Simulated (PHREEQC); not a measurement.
Part of a PHREEQC output (ion-association model, phreeqc.dat) (species under 1e-09 mol/kgw left out):

```
Initial solution 1.

-----------------------------Solution composition------------------------------

	Elements           Molality       Moles

	Cl                4.832e-02   4.832e-02
	Cu(2)             2.350e-02   2.350e-02
	Fe(3)             4.400e-04   4.400e-04
	N(5)              1.000e-01   1.000e-01

----------------------------Description of solution----------------------------

                                       pH  =   1.094      Charge balance
                                       pe  =   4.000
    Specific Conductance (µS/cm,  20°C)  = 33956
                        Density (g/cm³)  =   1.00449
                               Volume (L)  =   1.00502
                        Activity of water  =   0.995
                 Ionic strength (mol/kgw)  =   1.711e-01
                       Mass of water (kg)  =   1.000e+00
                 Total alkalinity (eq/kg)  =  -1.009e-01
                       Temperature (°C)  =  20.00
                  Electrical balance (eq)  =   2.177e-17
 Percent error, 100*(Cat-|An|)/(Cat+|An|)  =   0.00
                               Iterations  =  15
                                  Total H  = 1.111124e+02
                                  Total O  = 5.580622e+01

----------------------------Distribution of species----------------------------

                                               Log       Log       Log    mole V
   Species          Molality    Activity  Molality  Activity     Gamma  cm³/mol

   H+              1.000e-01   8.050e-02    -1.000    -1.094    -0.094      0.00
   H2O             5.551e+01   9.954e-01     1.744    -0.002     0.000     18.05
Cl            4.832e-02
   Cl-             4.738e-02   3.454e-02    -1.324    -1.462    -0.137     18.25
   CuCl+           7.773e-04   5.688e-04    -3.109    -3.245    -0.136      2.45
   FeCl+2          1.202e-04   3.810e-05    -3.920    -4.419    -0.499     (0)
   CuCl2           9.600e-06   9.986e-06    -5.018    -5.001     0.017     24.79
   FeCl2+          9.204e-06   6.907e-06    -5.036    -5.161    -0.125     (0)
   FeCl3           2.294e-08   2.386e-08    -7.639    -7.622     0.017     (0)
   CuCl3-          1.528e-09   1.118e-09    -8.816    -8.951    -0.136     (0)
Cu(2)         2.350e-02
   Cu+2            2.271e-02   7.848e-03    -1.644    -2.105    -0.462    -25.80
   CuCl+           7.773e-04   5.688e-04    -3.109    -3.245    -0.136      2.45
   CuCl2           9.600e-06   9.986e-06    -5.018    -5.001     0.017     24.79
   CuCl3-          1.528e-09   1.118e-09    -8.816    -8.951    -0.136     (0)
   CuOH+           1.326e-09   9.704e-10    -8.877    -9.013    -0.136     (0)
Fe(3)         4.400e-04
   Fe+3            3.026e-04   4.292e-05    -3.519    -4.367    -0.848     (0)
   FeCl+2          1.202e-04   3.810e-05    -3.920    -4.419    -0.499     (0)
   FeCl2+          9.204e-06   6.907e-06    -5.036    -5.161    -0.125     (0)
   FeOH+2          8.010e-06   2.540e-06    -5.096    -5.595    -0.499     (0)
   FeCl3           2.294e-08   2.386e-08    -7.639    -7.622     0.017     (0)
   Fe2(OH)2+4      1.920e-08   2.142e-10    -7.717    -9.669    -1.953     (0)
   Fe(OH)2+        1.133e-08   8.575e-09    -7.946    -8.067    -0.121     (0)
N(5)          1.000e-01
   NO3-            1.000e-01   7.100e-02    -1.000    -1.149    -0.149     29.35

------------------------------Saturation indices-------------------------------

  Phase               SI** log IAP   log K(293 K,   1 atm)

  Fe(OH)3(a)       -5.98     -1.09    4.89  Fe(OH)3
  Goethite         -0.27     -1.09   -0.82  FeOOH
  H2(g)           -10.23    -13.32   -3.09  H2
  H2O(g)           -1.64     -0.00    1.63  H2O
  Hematite          1.45     -2.18   -3.62  Fe2O3
  O2(g)           -64.54    -67.39   -2.85  O2

**For a gas, SI = log10(fugacity). Fugacity = pressure * phi / 1 atm.
  For ideal gases, phi = 1.
```

### Question
What share of the Fe does its main species hold, and what mean charge does dissolved Fe carry?

### Answer
Fe+3 holds 69 % of the Fe; over all its species the charge per Fe is 2.67.

No solid was allowed to form. Examples of supersaturated solids here: Hematite (slow to form). Others may be too. Rows of some solids may be left out of the saturation table. The pe isn't typed and stays at its default of 4, so the indices of metals, sulfur and redox gases mean little.
